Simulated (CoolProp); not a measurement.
A single-stage vapour-compression cycle with the fluid: evaporating at 206.15 K (dew point), condensing at 269.15 K (bubble point), superheat 10 K, subcooling 8 K, compressor efficiency 0.75, no pressure losses. The same conditions are run with several fluids, on thermodynamics alone (safety and materials aside).

Model: reference Helmholtz-energy equation of state of each fluid (hydrogen chloride: Thol 2018; fluoroethane (R161): Wu 2012; CH2F2 (R32): Tillner-Roth 1997; C2F6 (R116): Lemmon 2006; R1123: Akasaka 2020; carbonyl sulfide: Lemmon 2006), in CoolProp.

```csv
fluid,cooling COP,pressure ratio,discharge temperature (K),refrigerating effect (kJ/kg),volumetric capacity (kJ/m³)
hydrogen chloride,(withheld),9.13,461.9,335,1820
fluoroethane (R161),1.98,18.3,367.5,356,201
CH2F2 (R32),(withheld),16.5,(withheld),317,405
C2F6 (R116),1.58,(withheld),287.6,59.4,857
R1123,1.91,12.9,(withheld),163,(withheld)
carbonyl sulfide,1.93,13.3,413.2,260,380
```

Question: What belongs in the gaps?

Answer: 
- hydrogen chloride, cooling COP: 1.74
- CH2F2 (R32), cooling COP: 1.87
- CH2F2 (R32), discharge temperature (K): 417.8
- C2F6 (R116), pressure ratio: 9.34
- R1123, discharge temperature (K): 332.4
- R1123, volumetric capacity (kJ/m³): 569
